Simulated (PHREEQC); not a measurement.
0.053 mol of Pyrite (FeS2) reacts with 1 kg of water at 25 °C by the database's rate law, with log area 1.8 (m² per mol), exponents 0.67, 0.5 (O2) and -0.11 (H+). Oxygen is held at 0.21 atm. No CO2 enters from the air. The run lets Fe(OH)3(a) precipitate or redissolve, and no other solid.

Equilibrium calculation in PHREEQC: ion-association model, phreeqc.dat.

| time (s) | pH | dissolved Fe (mol/kgw) | dissolved S (mol/kgw) | Fe(OH)3(a) (mol) |
|---|---|---|---|---|
| 100 | 6.20 | 1.28e-7 | 3.64e-7 | 5.43e-8 |
| 158 | 6.02 | 1.81e-7 | 5.54e-7 | 9.57e-8 |
| 251 | 5.84 | 2.64e-7 | 8.46e-7 | 1.58e-7 |
| 398 | 5.66 | 3.91e-7 | 1.29e-6 | 2.53e-7 |
| 1000 | 5.30 | 8.78e-7 | 2.97e-6 | 6.07e-7 |
| 1580 | 5.12 | 1.32e-6 | 4.49e-6 | 9.23e-7 |
| 2510 | 4.94 | 2.02e-6 | 6.83e-6 | 1.40e-6 |
| 3980 | 4.76 | 3.09e-6 | 1.04e-5 | 2.10e-6 |
| 6310 | 4.58 | 4.75e-6 | 1.57e-5 | 3.11e-6 |
| 10000 | 4.41 | 7.38e-6 | 2.38e-5 | 4.54e-6 |
| 25100 | 4.07 | 1.84e-5 | 5.48e-5 | 8.98e-6 |
| 39800 | 3.90 | 2.98e-5 | 8.32e-5 | 1.18e-5 |
| 63100 | 3.75 | 4.89e-5 | 0.000126 | 1.43e-5 |
| 100000 | 3.60 | 8.15e-5 | 0.000192 | 1.46e-5 |

Fe(OH)3(a) from the start (pH 6.20).
